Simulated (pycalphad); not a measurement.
**Effect of Si content in Al-Si-C**

All values are pycalphad results on the COST 507 light-alloy database (1999) (1 atm), not direct measurements. These are 1990s assessments: newer ones move some temperatures and phases. Phase fractions are per mole of atoms.

| alloy | liquidus (°C) | first solid | solidus (°C) | phases at 427 °C |
|---|---|---|---|---|
| Al-0.19Si-0.2C (at.%) | 1470 | AL4C3 | 651 | fcc 1.00, AL8SIC7 under 0.01 |
| Al-0.28Si-0.2C (at.%) | 1470 | AL4C3 | 645 | fcc 1.00, AL8SIC7 under 0.01 |
| Al-0.37Si-0.2C (at.%) | 1470 | AL4C3 | 640 | fcc 1.00, AL8SIC7 under 0.01 |
| Al-1.11Si-0.2C (at.%) | 1471 | AL4C3 | 599 | fcc 0.99, diamond (Si) 0.01, AL4SIC4 under 0.01 |

Database names, with the compositions (at.%) that they take in these runs: AL4C3: Al 57 C 43; AL8SIC7: Al 50 C 44 Si 6; AL4SIC4: Al 44 C 44 Si 11.
